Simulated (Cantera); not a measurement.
Input (Python, Cantera) and output of one run.

```python
import numpy as np
import cantera as ct

gas_names = """
    O2 SO2
""".split()
cond_names = """
    Fe(c) FeO(s) FeS(L) Fe2O3(s) Fe3O4(s)
""".split()


def load(file, names, dense=False):
    # The tables refer to 1 bar. Condensed volumes are neglected.
    table = {s.name: s for s in ct.Species.list_from_file(file)}
    out = []
    for n in names:
        d = dict(table[n].input_data)
        d["thermo"] = dict(d["thermo"], **{"reference-pressure": 1e5})
        if dense:
            d["equation-of-state"] = {"model": "constant-volume", "density": "1e6 g/cm^3"}
        out.append(ct.Species.from_dict(d))
    return out


species = {s.name: s for s in load("nasa_gas.yaml", gas_names) + load("nasa_condensed.yaml", cond_names)}
T = 1550
g = {n: (s.thermo.h(T) - T * s.thermo.s(T)) / (ct.gas_constant * T * np.log(10)) for n, s in species.items()}
valid = cond_names  # the entries whose range holds T


def stable(la, lb):
    # potentials (over RT ln 10) of the two non-metals from log10 p(O2) and log10 p(SO2) in bar
    mu = {}
    mu["O"] = (g["O2"] + la) / 2
    mu["S"] = (g["SO2"] + lb - 2 * mu["O"]) / 1
    cost = {}
    for n in valid:
        c = species[n].composition
        cost[n] = (g[n] - sum(c.get(e, 0) * m for e, m in mu.items())) / c["Fe"]
    return min(cost, key=cost.get)


results = []
for lb in [0, -1.3, -2.7, -4, -5.3, -6.7, -8, -9.3, -10.7, -12, -13.3, -14.7, -16]:
    row = [stable(la, lb) for la in [-9, -8.5, -8.1, -7.6, -7.1, -6.6, -6.2, -5.7, -5.2, -4.7, -4.3, -3.8, -3.3, -2.8, -2.4, -1.9, -1.4, -0.9, -0.5, 0]]
    results.append(row)
    print(f"{lb:6.1f}  " + " ".join(f"{valid.index(n):x}" for n in row))
print("key: " + ", ".join(f"{i:x} {n}" for i, n in enumerate(valid)))
```

Output:

```
   0.0  2 2 2 1 4 4 4 4 4 4 4 4 4 4 4 4 3 3 3 3
  -1.3  2 1 1 1 4 4 4 4 4 4 4 4 4 4 4 4 3 3 3 3
  -2.7  1 1 1 1 4 4 4 4 4 4 4 4 4 4 4 4 3 3 3 3
  -4.0  1 1 1 1 4 4 4 4 4 4 4 4 4 4 4 4 3 3 3 3
  -5.3  1 1 1 1 4 4 4 4 4 4 4 4 4 4 4 4 3 3 3 3
  -6.7  1 1 1 1 4 4 4 4 4 4 4 4 4 4 4 4 3 3 3 3
  -8.0  1 1 1 1 4 4 4 4 4 4 4 4 4 4 4 4 3 3 3 3
  -9.3  1 1 1 1 4 4 4 4 4 4 4 4 4 4 4 4 3 3 3 3
 -10.7  1 1 1 1 4 4 4 4 4 4 4 4 4 4 4 4 3 3 3 3
 -12.0  1 1 1 1 4 4 4 4 4 4 4 4 4 4 4 4 3 3 3 3
 -13.3  1 1 1 1 4 4 4 4 4 4 4 4 4 4 4 4 3 3 3 3
 -14.7  1 1 1 1 4 4 4 4 4 4 4 4 4 4 4 4 3 3 3 3
 -16.0  1 1 1 1 4 4 4 4 4 4 4 4 4 4 4 4 3 3 3 3
key: 0 Fe(c), 1 FeO(s), 2 FeS(L), 3 Fe2O3(s), 4 Fe3O4(s)
```

Cantera with NASA thermochemical tables; ideal gases at 1 bar, condensed phases pure. FeO, FeS: taken at fixed stoichiometry. Part of the grid cannot be reached: there another gas would pass 10 bar, or a non-metal would condense.
